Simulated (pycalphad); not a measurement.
Computed with pycalphad from the COST 507 light-alloy database (1999), at 1 atm. No gas phase is included, though pure Mg would boil below 1650 K. These are 1990s assessments: newer ones move some temperatures and phases. Diffusion is slow at the low end, where real alloys seldom reach equilibrium.

Molar enthalpy of Mg-0.8Si-11.77Cu (at.%) in equilibrium (SER reference):

```tsv
T (K)	H (kJ/mol)	phases
1650	47.77	LIQUID
1570	45.06	LIQUID
1490	42.34	LIQUID
1410	39.63	LIQUID
1330	36.92	LIQUID
1250	34.21	LIQUID
1170	31.51	LIQUID
1090	28.82	LIQUID
1010	26.13	LIQUID
930	23.44	LIQUID
850	20.82	LIQUID
810	19.56	LIQUID
770	16.54	LIQUID + HCP_A3
730	7.82	HCP_A3 + CUMG2 + MG2SI
690	6.65	HCP_A3 + CUMG2 + MG2SI
610	4.37	HCP_A3 + CUMG2 + MG2SI
530	2.16	HCP_A3 + CUMG2 + MG2SI
450	0.01	HCP_A3 + CUMG2 + MG2SI
370	-2.08	HCP_A3 + CUMG2 + MG2SI
```

Cooling from 810 K to 730 K, across the freezing range, releases 11.7 kJ/mol, or 406 J/g. The slope is 31 J/(mol K) in the liquid and 29 J/(mol K) just below the solidus, where it includes any heat of precipitation. Liquidus 810 K, solidus 752 K. Changes were sought between steps of 40 K, so a narrower field can be missed.

Database names, with the compositions (at.%) that they take in these runs: CUMG2: Mg 67 Cu 33; MG2SI: Mg 67 Si 33. HCP_A3 is hcp.
